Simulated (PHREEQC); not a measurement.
0.073 mol of Quartz (SiO2) reacts with 1 kg of water at 80 °C by the database's rate law, with 21 m² per mol, salt factor 1. Oxygen is held at 0.21 atm. No CO2 enters from the air. Precipitation was switched off in this run.

Base run: PHREEQC, ion-association model, phreeqc.dat. Each further column changes one thing. The table gives dissolved Si (mol/kgw).

| time (s) | base | surface area ten times larger | temperature from 80 to 95 °C |
|---|---|---|---|
| 400000 | 3.54e-6 | 3.43e-5 | 1.23e-5 |
| 634000 | 5.60e-6 | 5.33e-5 | … |
| 1000000 | 8.81e-6 | 8.15e-5 | … |
| 1590000 | 1.39e-5 | 0.000123 | 4.76e-5 |
| 4000000 | 3.43e-5 | 0.000255 | 0.000114 |
| 6340000 | 5.33e-5 | 0.000339 | … |
| 1.00e7 | 8.15e-5 | 0.000418 | 0.000251 |
| 1.59e7 | 0.000123 | 0.000474 | 0.000356 |
| 2.52e7 | 0.000181 | 0.000499 | … |
| 4.00e7 | 0.000255 | 0.000505 | 0.000588 |
| 1.00e8 | 0.000418 | 0.000505 | 0.000706 |
| 1.59e8 | 0.000474 | 0.000505 | 0.000715 |
| 2.52e8 | 0.000499 | 0.000505 | 0.000716 |
| 4.00e8 | 0.000505 | 0.000505 | 0.000716 |

Problem. Complete the blanks.

Solution. 
- 634000, temperature from 80 to 95 °C: 1.94e-5
- 1000000, temperature from 80 to 95 °C: 3.03e-5
- 6340000, temperature from 80 to 95 °C: 0.000172
- 2.52e7, temperature from 80 to 95 °C: 0.000475

Constants without temperature data keep their 25 °C values here.
